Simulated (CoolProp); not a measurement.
A single-stage vapour-compression cycle with the fluid: evaporating at 281.15 K (dew point), condensing at 316.15 K (bubble point), superheat 10 K, subcooling 8 K, compressor efficiency 0.7, no pressure losses. The same conditions are run with several fluids, on thermodynamics alone (safety and materials aside).

Values from CoolProp's reference Helmholtz-energy equation of state of each fluid (R152A: Outcalt 1996; C3F8 (R218): Lemmon 2006; fluoroethane (R161): Wu 2012; R124: de Vries 1995; R410A: Lemmon 2003; R1234yf: Lemmon 2022). Blends and air are pseudo-pure fits.

```
fluid                cooling COP  pressure ratio  discharge temperature (K)  refrigerating effect (kJ/kg)  volumetric capacity (kJ/m³)
-------------------  -----------  --------------  -------------------------  ----------------------------  ---------------------------
R152A                       5.06            2.82                      347.8                           262                         2720
C3F8 (R218)                 4.50            2.57                      320.4                          63.5                         3060
fluoroethane (R161)         4.96            2.60                      350.3                           320                         3990
R124                        5.10            2.95                      332.6                           133                         1750
R410A                       4.62            2.55                      350.2                           178                         6530
R1234yf                     4.92            2.67                      329.9                           130                         2820
```
